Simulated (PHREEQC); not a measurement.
Predominance of As at 25 °C: total As 4e-05 mol/kgw, in an inert sodium salt; pH is set by adding NaOH or an inert acid, and the ionic strength runs from 0.010 to 0.15 mol/kgw over the map. No CO2 enters from the air. The second axis is pe, inside the stability field of water, with full redox equilibrium. Only these solids could form: Arsenolite, As_native.  Each point names the form that holds most of the As.

The numbers come from PHREEQC with the ion-association model, wateq4f.dat.

Problem. At pe = -10, how does the predominant form change with pH (grid from 11 to 13, step 1)?

Solution. As_native (solid) at pH 11; H2AsO3- at pH 12; AsO4-3 at pH 13.

Problem. At pe = 17, how does the predominant form change with pH (grid from 1 to 3, step 1)?

Solution. H3AsO4 (aq) at pH 1 to 2; H2AsO4- at pH 3.

Phases and species missing from the database can't appear, and slow reactions may keep a real system off this map.
